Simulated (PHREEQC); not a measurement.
PHREEQC input (ion-association model, wateq4f.dat):

```
SOLUTION 1
  temp 20
  units mmol/kgw
  pH 7 charge
  I 23
  Na 23
END
```

Output (species under 1e-10 mol/kgw left out):

```
Initial solution 1.

-----------------------------Solution composition------------------------------

	Elements           Molality       Moles

	I                 2.300e-02   2.300e-02
	Na                2.300e-02   2.300e-02

----------------------------Description of solution----------------------------

                                       pH  =   7.078      Charge balance
                                       pe  =   4.000
                        Activity of water  =   0.999
                 Ionic strength (mol/kgw)  =   2.300e-02
                       Mass of water (kg)  =   1.000e+00
                 Total alkalinity (eq/kg)  =  -1.309e-18
                       Temperature (°C)  =  20.00
                  Electrical balance (eq)  =   2.422e-18
 Percent error, 100*(Cat-|An|)/(Cat+|An|)  =   0.00
                               Iterations  =   4
                                  Total H  = 1.110124e+02
                                  Total O  = 5.550622e+01

----------------------------Distribution of species----------------------------

                                               Log       Log       Log    mole V
   Species          Molality    Activity  Molality  Activity     Gamma  cm³/mol

   H+              9.439e-08   8.354e-08    -7.025    -7.078    -0.053      0.00
   OH-             9.439e-08   8.120e-08    -7.025    -7.090    -0.065     (0)
   H2O             5.551e+01   9.992e-01     1.744    -0.000     0.000     18.05
I             2.300e-02
   I-              2.300e-02   1.989e-02    -1.638    -1.701    -0.063     (0)
Na            2.300e-02
   Na+             2.300e-02   1.993e-02    -1.638    -1.701    -0.062     (0)

------------------------------Saturation indices-------------------------------

  Phase               SI** log IAP   log K(293 K,   1 atm)

  H2(g)           -22.16    -25.28   -3.13  H2
  H2O(g)           -1.64     -0.00    1.64  H2O
  O2(g)           -40.60    -43.45   -2.85  O2

**For a gas, SI = log10(fugacity). Fugacity = pressure * phi / 1 atm.
  For ideal gases, phi = 1.
```

This is a speciation only: nothing precipitates in the calculation. Rows of some solids may be left out of the saturation table. The pe isn't typed and stays at its default of 4, so the indices of metals, sulfur and redox gases mean little.
